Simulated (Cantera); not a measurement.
A freely propagating, adiabatic, planar premixed flame of C₂H₄ : O₂ : N₂ = 1 : 2.5 : 9.4 (molar parts), equivalence ratio 1.2, unburnt at 498 K and 100.0 Torr; mixture-averaged transport, grid criteria slope 0.08 and curve 0.16, no radiation.

Computed with Cantera and GRI-Mech 3.0 (53 species, 325 reactions). GRI-Mech 3.0 was tuned for natural gas; its chemistry of ethylene as a main component is partial and can be far from experiment. Burning velocities carry a grid error of a few per cent, more on coarse grids.

x: mole fraction of selected species; z is measured from the peak of heat release.

| z (mm) | T (K) | u (m/s) | x C₂H₄ | x O₂ | x H₂ | x CH₂O | x N₂O | x H₂O |
|---|---|---|---|---|---|---|---|---|
| -4.75 | 498 | 2.33 | 0.0775 | 0.194 | 0.000220 | 1.19e-8 | <1e-8 | 8.04e-7 |
| -3.16 | 498 | 2.34 | 0.0774 | 0.194 | 0.00102 | 4.06e-7 | <1e-8 | 1.62e-5 |
| -2.37 | 499 | 2.34 | 0.0773 | 0.193 | 0.00261 | 4.98e-6 | <1e-8 | 0.000135 |
| -1.58 | 511 | 2.41 | 0.0768 | 0.192 | 0.00668 | 5.77e-5 | <1e-8 | 0.00120 |
| -0.791 | ___ | 3.85 | 0.0650 | 0.168 | 0.0187 | 0.00128 | <1e-8 | 0.0218 |
| -0.396 | ___ | 6.11 | 0.0405 | 0.126 | 0.0270 | 0.00171 | <1e-8 | 0.0523 |
| 0 | ___ | 8.38 | 0.0131 | 0.0793 | 0.0315 | 0.000806 | <1e-8 | 0.0819 |
| 0.396 | 1917 | 9.78 | 0.00176 | 0.0466 | 0.0294 | 0.000261 | <1e-8 | 0.100 |
| 0.791 | 2009 | 10.3 | 0.000105 | 0.0295 | 0.0252 | 5.58e-5 | <1e-8 | 0.108 |
| 1.58 | 2041 | 10.4 | 1.51e-7 | 0.0182 | 0.0225 | 5.28e-7 | 1.11e-8 | 0.109 |
| 3.16 | 2058 | 10.4 | <1e-8 | 0.0143 | 0.0238 | <1e-8 | 1.02e-8 | 0.105 |
| 6.33 | 2072 | 10.5 | <1e-8 | 0.0132 | 0.0244 | <1e-8 | <1e-8 | 0.104 |
| 12.7 | 2091 | 10.6 | <1e-8 | 0.0127 | 0.0242 | <1e-8 | 1.02e-8 | 0.105 |

Question: Some entries are withheld; supply them.

Answer: 
- -0.791, T (K): 799
- -0.396, T (K): 1239
- 0, T (K): 1660
